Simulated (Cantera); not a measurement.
An isothermal, constant-pressure homogeneous reactor starts with C2H4 : O2 : N2 = 0.0044 : 0.011 : 1 (molar parts), equivalence ratio 1.2, at 1473 K and 1.70 bar.

Detailed kinetics in Cantera: GRI-Mech 3.0 (53 species, 325 reactions). GRI-Mech 3.0 was tuned for natural gas; its chemistry of ethylene as a main component is partial and can be far from experiment.

One state of this run: x C2H4 = <1e-12; x O2 = 0.000521; x C2H2 = <1e-12; x H2 = 0.00125; x HCO = 1.19e-8; x H2O = 0.00660; x HCN = 1.95e-8. x: mole fraction; the columns are a selection and need not sum to one.

Which value of t (s) does it belong to?
(A) 0.000344
(B) 23.3
(C) 0.00118
(D) 0.0140

C, 0.00118
